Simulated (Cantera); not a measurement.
Cantera with NASA thermochemical tables; ideal gases at 1 bar, condensed phases pure. Values are per mole of reaction as written; species without (g) are pure solids or liquids, kept so even where they would boil at 1 bar.

2 CsOH → 2 Cs(g) + H2O2(g), with ΔH° = 850.0 kJ and ΔS° = 387.9 J/K at 300 K.

Q: How far is the shortcut ΔG° ≈ ΔH°(300 K) − T·ΔS°(300 K) from the full temperature-dependent value at 648, 748, 848, 948, 1048, 1148, 1248 K?

A: 
```tsv
T (K)	shortcut (kJ)	full (kJ)	difference (kJ)	difference in log10 K	condensed phases
648	598.7	614.2	-15.5	1.25	CsOH(l)
748	559.9	585.5	-25.6	1.79	CsOH(l)
848	521.1	557.7	-36.6	2.26	CsOH(l)
948	482.3	530.6	-48.3	2.66	CsOH(l)
1048	443.5	504.2	-60.7	3.02	CsOH(l)
1148	404.7	478.3	-73.6	3.35	CsOH(l)
1248	365.9	452.9	-87.0	3.64	CsOH(l)
```
The shortcut ignores heat capacities and the phase changes listed.
